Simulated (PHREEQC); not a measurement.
2.8 mol of Pyrite (FeS2) reacts with 1 kg of water holding 69 mmol/kgw H2SO4 at 25 °C by the database's rate law, with log area 1.7 (m² per mol), exponents 0.67, 0.5 (O2) and -0.11 (H+). Oxygen is held at 0.21 atm. No CO2 enters from the air. Solids allowed: Fe(OH)3(a). Others were left out.

The numbers come from PHREEQC with the ion-association model, phreeqc.dat.

Problem. Predict pH, dissolved Fe (mol/kgw), dissolved S (mol/kgw) at time (s) = 1250000, 1.38e7, 1.75e7, 2.00e7.

Solution. 
| time (s) | pH | dissolved Fe (mol/kgw) | dissolved S (mol/kgw) |
|---|---|---|---|
| 1250000 | 1.15 | 0.0238 | 0.117 |
| 1.38e7 | 1.04 | 0.245 | 0.560 |
| 1.75e7 | 1.01 | 0.306 | 0.682 |
| 2.00e7 | 0.99 | 0.346 | 0.760 |

The ionic strength reaches 0.76 mol/kgw; past about 0.7 this activity model is rough.
